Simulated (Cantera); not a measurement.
# Fluorocarbon and chlorocarbon gases: CCl4 + H2

A closed system holds: 1 mol CCl4, 0.11 mol H2, equilibrated at 0.133 bar.

These are equilibrium values from Cantera (NASA tables, ideal gas, pure condensed phases), not measurements of a reactor. Candidate condensed phases: C, C6H6, C7H8, C8H18; 91 gas species. The tables' values for CCl are old estimates; treat these amounts as uncertain. Equilibrium is a limit: real reactors are often held back by kinetics, nucleation or transport.

From 1523 K to 3123 K the condensed part is C(graphite). The main C-bearing gas is C2Cl2 at 1523 K and C3 at 3123 K.

```json
[
 {"T (K)": "1523", "x Cl": "0.161", "x Cl2": "0.743", "x HCl": "0.0959", "x H": "1.92e-9", "x C3": "<1e-12", "n C(graphite)": "1.000"},
 {"T (K)": "1723", "x Cl": "0.419", "x Cl2": "0.499", "x HCl": "0.0824", "x H": "3.80e-8", "x C3": "<1e-12", "n C(graphite)": "1.000"},
 {"T (K)": "1923", "x Cl": "0.707", "x Cl2": "0.226", "x HCl": "0.0674", "x H": "4.78e-7", "x C3": "2.89e-11", "n C(graphite)": "0.999"},
 {"T (K)": "2123", "x Cl": "0.865", "x Cl2": "0.0755", "x HCl": "0.0592", "x H": "4.84e-6", "x C3": "3.59e-9", "n C(graphite)": "0.999"},
 {"T (K)": "2323", "x Cl": "0.919", "x Cl2": "0.0245", "x HCl": "0.0563", "x H": "3.92e-5", "x C3": "1.91e-7", "n C(graphite)": "0.999"},
 {"T (K)": "2523", "x Cl": "0.936", "x Cl2": "0.00890", "x HCl": "0.0552", "x H": "0.000241", "x C3": "5.31e-6", "n C(graphite)": "0.999"},
 {"T (K)": "2723", "x Cl": "0.941", "x Cl2": "0.00367", "x HCl": "0.0539", "x H": "0.00114", "x C3": "8.93e-5", "n C(graphite)": "0.998"},
 {"T (K)": "2923", "x Cl": "0.942", "x Cl2": "0.00170", "x HCl": "0.0502", "x H": "0.00420", "x C3": "0.00101", "n C(graphite)": "0.985"},
 {"T (K)": "3123", "x Cl": "0.935", "x Cl2": "0.000848", "x HCl": "0.0412", "x H": "0.0115", "x C3": "0.00823", "n C(graphite)": "0.879"}
]
```
x: gas mole fraction; n: condensed amount in mol.
